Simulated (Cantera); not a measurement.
What does this Cantera script print?

```python
import numpy as np
import cantera as ct

gas_names = """
    O2 H2O
""".split()
cond_names = """
    Li(L) LiH(L) LiOH(L) Li2O(s)
""".split()


# ... load() reads the species with a 1 bar reference pressure and builds the phases ...
species = {s.name: s for s in load("nasa_gas.yaml", gas_names) + load("nasa_condensed.yaml", cond_names)}
T = 1000
g = {n: (s.thermo.h(T) - T * s.thermo.s(T)) / (ct.gas_constant * T * np.log(10)) for n, s in species.items()}
valid = cond_names  # the entries whose range holds T


def stable(la, lb):
    # potentials (over RT ln 10) of the two non-metals from log10 p(O2) and log10 p(H2O) in bar
    mu = {}
    mu["O"] = (g["O2"] + la) / 2
    mu["H"] = (g["H2O"] + lb - 1 * mu["O"]) / 2
    cost = {}
    for n in valid:
        c = species[n].composition
        cost[n] = (g[n] - sum(c.get(e, 0) * m for e, m in mu.items())) / c["Li"]
    return min(cost, key=cost.get)


results = []
for lb in [1, -0.4, -1.9, -3.3, -4.8, -6.2, -7.7, -9.1, -10.6, -12]:
    row = [stable(la, lb) for la in [-12, -11.2, -10.4, -9.6, -8.8, -8, -7.2, -6.4, -5.6, -4.8, -4, -3.2, -2.4, -1.6, -0.8, 0]]
    results.append(row)
    print(f"{lb:6.1f}  " + " ".join(f"{valid.index(n):x}" for n in row))
print("key: " + ", ".join(f"{i:x} {n}" for i, n in enumerate(valid)))
```

Result:

```
   1.0  2 2 2 2 2 2 2 2 2 2 2 2 2 2 2 2
  -0.4  2 2 2 2 2 2 2 2 2 2 2 2 2 2 2 2
  -1.9  3 3 3 3 3 3 3 3 3 3 3 3 3 3 3 3
  -3.3  3 3 3 3 3 3 3 3 3 3 3 3 3 3 3 3
  -4.8  3 3 3 3 3 3 3 3 3 3 3 3 3 3 3 3
  -6.2  3 3 3 3 3 3 3 3 3 3 3 3 3 3 3 3
  -7.7  3 3 3 3 3 3 3 3 3 3 3 3 3 3 3 3
  -9.1  3 3 3 3 3 3 3 3 3 3 3 3 3 3 3 3
 -10.6  3 3 3 3 3 3 3 3 3 3 3 3 3 3 3 3
 -12.0  3 3 3 3 3 3 3 3 3 3 3 3 3 3 3 3
key: 0 Li(L), 1 LiH(L), 2 LiOH(L), 3 Li2O(s)
```

Cantera with NASA thermochemical tables; ideal gases at 1 bar, condensed phases pure. Not in the tables: the peroxide.
